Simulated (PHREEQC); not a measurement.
PHREEQC input (ion-association model, phreeqc.dat):

```
SOLUTION 1
  temp 25
  units mmol/kgw
  pH 7 charge
  P 1.9
END
```

Output:

```
Initial solution 1.

-----------------------------Solution composition------------------------------

	Elements           Molality       Moles

	P                 1.900e-03   1.900e-03

----------------------------Description of solution----------------------------

                                       pH  =   2.823      Charge balance
                                       pe  =   4.000
    Specific Conductance (µS/cm,  25°C)  = 580
                        Density (g/cm³)  =   0.99716
                               Volume (L)  =   1.00303
                        Activity of water  =   1.000
                 Ionic strength (mol/kgw)  =   1.568e-03
                       Mass of water (kg)  =   1.000e+00
                 Total alkalinity (eq/kg)  =  -1.900e-03
                       Temperature (°C)  =  25.00
                  Electrical balance (eq)  =  -4.461e-17
 Percent error, 100*(Cat-|An|)/(Cat+|An|)  =  -0.00
                               Iterations  =   8
                                  Total H  = 1.110181e+02
                                  Total O  = 5.551382e+01

----------------------------Distribution of species----------------------------

                                               Log       Log       Log    mole V
   Species          Molality    Activity  Molality  Activity     Gamma  cm³/mol

   H+              1.568e-03   1.504e-03    -2.805    -2.823    -0.018      0.00
   OH-             7.036e-12   6.730e-12   -11.153   -11.172    -0.019     -4.10
   H2O             5.551e+01   9.999e-01     1.744    -0.000     0.000     18.07
H(0)          3.201e-17
   H2              1.601e-17   1.601e-17   -16.796   -16.796     0.000     28.61
O(0)          0.000e+00
   O2              0.000e+00   0.000e+00   -58.789   -58.789     0.000     30.40
P             1.900e-03
   H2PO4-          1.568e-03   1.501e-03    -2.805    -2.824    -0.019     33.22
   H3PO4           3.322e-04   3.324e-04    -3.479    -3.478     0.000     47.41
   HPO4-2          7.379e-08   6.197e-08    -7.132    -7.208    -0.076      6.74
   PO4-3           2.765e-17   1.858e-17   -16.558   -16.731    -0.173    -23.17

------------------------------Saturation indices-------------------------------

  Phase               SI** log IAP   log K(298 K,   1 atm)

  H2(g)           -13.69    -16.80   -3.10  H2
  H2O(g)           -1.50     -0.00    1.50  H2O
  O2(g)           -55.90    -58.79   -2.89  O2

**For a gas, SI = log10(fugacity). Fugacity = pressure * phi / 1 atm.
  For ideal gases, phi = 1.
```

Precipitation was switched off in this run. Rows of some solids may be left out of the saturation table. The pe isn't typed and stays at its default of 4, so the indices of metals, sulfur and redox gases mean little.
